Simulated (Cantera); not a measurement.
## Dilute partial oxidation

An isothermal, constant-pressure homogeneous reactor starts with C2H6 : O2 : N2 = 0.016 : 0.0066 : 1 (molar parts), equivalence ratio 8.5, at 1250 K and 4.93 atm.

Detailed kinetics in Cantera: GRI-Mech 3.0 (53 species, 325 reactions). GRI-Mech 3.0 stops at C3 and has no aromatics, soot or wall deposition, so with more carbon than oxygen in the feed, carbon stays in small species such as C2H2 where larger ones or solid carbon would form.

```tsv
t (s)	x C2H6	x O2	x H2	x N2O	x HCN
0.000100	0.0156	0.00644	5.22e-5	2.96e-11	<1e-12
0.000256	0.0151	0.00638	0.000390	3.40e-10	<1e-12
0.000654	0.0127	0.00599	0.00228	1.76e-9	6.62e-12
0.00167	0.00547	0.00396	0.00867	5.34e-9	2.07e-10
0.00428	0.000828	0.000854	0.0149	8.75e-9	1.89e-9
0.0109	0.000217	0.000171	0.0165	8.91e-9	2.52e-9
0.0280	8.84e-5	4.14e-5	0.0173	8.05e-9	2.63e-9
0.0715	5.07e-5	8.48e-6	0.0181	6.45e-9	2.67e-9
0.183	3.65e-5	8.81e-7	0.0189	3.94e-9	2.67e-9
0.468	2.89e-5	1.22e-8	0.0196	1.20e-9	2.67e-9
1.20	2.48e-5	1.05e-12	0.0198	6.27e-11	2.68e-9
3.06	2.28e-5	<1e-12	0.0194	<1e-12	2.68e-9
7.82	1.98e-5	<1e-12	0.0184	<1e-12	2.69e-9
20.0	1.58e-5	<1e-12	0.0169	<1e-12	2.70e-9
```
x: mole fraction; the columns are a selection and need not sum to one.

Equilibrium at this temperature and pressure: C2H6 3.11e-6, O2 <1e-12, H2 0.0237, N2O <1e-12, HCN 0.00790 (gas phase only).
